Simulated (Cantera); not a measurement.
Input (Python, Cantera) and output of one run.

```python
import numpy as np
import cantera as ct

gas_names = """
    F FO FO2 F2 F2O FS2F,fluorodisu N NF NF2 NF3 NO NO2 NO3 N2 N2O O O2 O3 S SF SF2 SF3 SF4 SF5 SF6 SN
    SO SOF2 SO2 SO2F2 SO3 S2 S2F2,thiothiony S2O S8
""".split()
cond_names = """
    S(cr1) S(cr2) S(L)
""".split()


# ... load() reads the species with a 1 bar reference pressure and builds the phases ...
atoms = {
    'NF3': {'N': 1, 'F': 3},
    'SO2': {'S': 1, 'O': 2},
}
top_T = {}  # K; cautious upper limits of use, not melting points


# ... equilibrate(T, P, feed) seeds the gas with the atoms and calls Mixture.equilibrate('TP', solver="vcs", rtol=1e-11, max_steps=5000) ...
results = []
feed = {'NF3': 1, 'SO2': 0.52}  # mol
T = 675  # K
P = 5000  # Pa
mix = equilibrate(T, P, feed)
results.append((T, P, feed, dict(zip(mix.species_names, mix.species_moles))))
print(gas.report(threshold=0.0001))
for i in range(1, mix.n_phases):
    print(f"{mix.phase(i).name:16s} {mix.phase_moles(i):12.5e} mol")
```

Result:

```
       temperature   675 K
          pressure   5000 Pa
           density   0.061545 kg/m^3
  mean mol. weight   69.081 kg/kmol
   phase of matter   gas

                          1 kg             1 kmol
                     ---------------   ---------------
          enthalpy       -5.6141e+06       -3.8783e+08  J
   internal energy       -5.6953e+06       -3.9344e+08  J
           entropy            4553.6        3.1456e+05  J/K
    Gibbs function       -8.6877e+06       -6.0016e+08  J
 heat capacity c_p            985.04             68047  J/K
 heat capacity c_v            864.68             59733  J/K

                      mass frac. Y      mole frac. X     chem. pot. / RT
                     ---------------   ---------------   ---------------
                N2           0.13428           0.33113            -28.06
                O2           0.15031            0.3245           -29.736
               SF6           0.68606            0.3245           -260.24
             SO2F2          0.029351          0.019868           -178.56
     [  +31 minor]        9.3114e-08        1.8659e-07

S(L)              0.00000e+00 mol
```

Equilibrium computed with Cantera from the NASA thermochemical tables; the gas is ideal and each condensed phase is pure.
